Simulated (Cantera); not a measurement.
Source: NASA polynomial tables (part measured, part estimated), evaluated in Cantera. Values are per mole of reaction as written; species without (g) are pure solids or liquids, kept so even where they would boil at 1 bar.

Problem. Between 1150 and 1950 K, where is each reaction favourable under standard conditions?
- 2 B3O3F3(g) + N2(g) → 2 NF3(g) + 2 B2O3(g) + 2 B

Solution. 
- 2 B3O3F3(g) + N2(g) → 2 NF3(g) + 2 B2O3(g) + 2 B: ΔG° is 2536 kJ at 1150 K and 2359 kJ at 1950 K; it stays positive (K < 1). ΔH° is 2789 kJ and ΔS° 221 J/K at 1950 K.
